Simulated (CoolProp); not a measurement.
A single-stage vapour-compression cycle with 1-butene: evaporating at 254.15 K (dew point), condensing at 278.15 K (bubble point), superheat 5 K, subcooling 5 K, compressor efficiency 0.8, no pressure losses. Each further row changes one setting.

Values from CoolProp's reference Helmholtz-energy equation of state, Lemmon 2005. It is a short technical equation, of lower accuracy than the large ones.

```json
[
 {"case": "as stated", "cooling COP": "8.05", "pressure ratio": "2.57", "discharge temperature (K)": "293.4", "refrigerating effect (kJ/kg)": "370", "volumetric capacity (kJ/m³)": "595"},
 {"case": "evaporating temperature 259.15 K", "cooling COP": "10.5", "pressure ratio": "2.08", "discharge temperature (K)": "290.8", "refrigerating effect (kJ/kg)": "?", "volumetric capacity (kJ/m³)": "?"},
 {"case": "condensing temperature 273.15 K", "cooling COP": "10.3", "pressure ratio": "2.14", "discharge temperature (K)": "286.7", "refrigerating effect (kJ/kg)": "381", "volumetric capacity (kJ/m³)": "612"},
 {"case": "subcooling 10 K", "cooling COP": "8.29", "pressure ratio": "2.57", "discharge temperature (K)": "293.4", "refrigerating effect (kJ/kg)": "381", "volumetric capacity (kJ/m³)": "612"},
 {"case": "superheat 15 K", "cooling COP": "?", "pressure ratio": "2.57", "discharge temperature (K)": "303.6", "refrigerating effect (kJ/kg)": "384", "volumetric capacity (kJ/m³)": "593"},
 {"case": "compressor efficiency 0.7", "cooling COP": "7.04", "pressure ratio": "2.57", "discharge temperature (K)": "?", "refrigerating effect (kJ/kg)": "370", "volumetric capacity (kJ/m³)": "595"}
]
```

Task: Fill in the missing entries.

Result: 
- evaporating temperature 259.15 K, refrigerating effect (kJ/kg): 376
- evaporating temperature 259.15 K, volumetric capacity (kJ/m³): 738
- superheat 15 K, cooling COP: 8.03
- compressor efficiency 0.7, discharge temperature (K): 297.5
